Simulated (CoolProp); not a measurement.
The fluid at 293.15 K and 0.874 MPa flows at 1.7 m/s in a round tube of 25 mm bore and 0.25 µm roughness, fully developed (64/Re and Nu = 3.66 if laminar; Colebrook and Gnielinski if turbulent). The same conditions are run with several fluids, on thermodynamics alone (safety and materials aside).

Model: reference Helmholtz-energy equation of state of each fluid (n-pentane: Thol 2019; R1234ze(E): Thol 2016; methanol: de Reuck 1993; n-decane: Lemmon 2006; o-xylene: Zhou 2012), in CoolProp.

```json
[
 {"fluid": "n-pentane", "Reynolds number": "139000", "Darcy friction factor": "0.0169", "pressure drop (Pa/m)": "612", "heat-transfer coefficient (W/(m² K))": "2770", "mass flow (kg/h)": "1880"},
 {"fluid": "R1234ze(E)", "Reynolds number": "249000", "Darcy friction factor": "0.0151", "pressure drop (Pa/m)": "1030", "heat-transfer coefficient (W/(m² K))": "2950", "mass flow (kg/h)": "3550"},
 {"fluid": "methanol", "Reynolds number": "57200", "Darcy friction factor": "0.0203", "pressure drop (Pa/m)": "930", "heat-transfer coefficient (W/(m² K))": "3040", "mass flow (kg/h)": "2380"},
 {"fluid": "n-decane", "Reynolds number": "33700", "Darcy friction factor": "0.0229", "pressure drop (Pa/m)": "967", "heat-transfer coefficient (W/(m² K))": "1660", "mass flow (kg/h)": "2200"},
 {"fluid": "o-xylene", "Reynolds number": "45800", "Darcy friction factor": "0.0213", "pressure drop (Pa/m)": "1090", "heat-transfer coefficient (W/(m² K))": "1920", "mass flow (kg/h)": "2650"}
]
```

Transport values come from each fluid's own correlations; those of n-pentane, R1234ze(E) are estimates that may be off by 10 % or more.
